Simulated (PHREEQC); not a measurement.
NaOH is added in steps, without added water, to 1 kg of water holding 0.011 mol/kgw (CH3)4NCl and 0.0038 mol/kgw MgBr2, at 20 °C. Oxygen is held at 0.21 atm. CO2 from the air is kept out. Solids allowed: Brucite, Halite. Others were left out.

Base run: PHREEQC, ion-association model, wateq4f.dat. Each further column changes one thing. The table gives pH.

| NaOH added (mol) | base | MgBr2 from 0.0038 to 0.0057 mol/kgw | (CH3)4NCl from 0.011 to 0.0022 mol/kgw | (CH3)4NCl replaced by ZnCl2 at the same molality | no solid may form |
|---|---|---|---|---|---|
| 0 | 6.96 | 6.92 | 6.95 | 5.58 | 6.96 |
| 0.002063 | 9.98 | 9.88 | 9.96 | 6.70 | [?] |
| 0.003438 | 10.04 | 9.91 | 10.02 | 6.73 | 11.46 |
| 0.0055 | 10.18 | 9.98 | 10.16 | [?] | 11.69 |
| 0.007562 | 10.59 | 10.07 | 10.58 | 6.82 | [?] |
| 0.008937 | 11.24 | 10.16 | 11.25 | [?] | 11.93 |
| 0.011 | 11.64 | 10.46 | 11.65 | 6.93 | 12.03 |

**Question.** What belongs in the gaps?

**Answer.** 
- 0.002063, no solid may form: 11.22
- 0.0055, (CH3)4NCl replaced by ZnCl2 at the same molality: 6.77
- 0.007562, no solid may form: 11.85
- 0.008937, (CH3)4NCl replaced by ZnCl2 at the same molality: 6.86

(CH3)4N+ isn't in the database: it is added as a free cation with an ion size of 4 Å.  In at least one series the solution becomes supersaturated in solids that the run did not let form, among them Brucite. Solids allowed in the column '(CH3)4NCl replaced by ZnCl2 at the same molality': Brucite, Zincite(c), Zn5(OH)8Cl2, Halite.
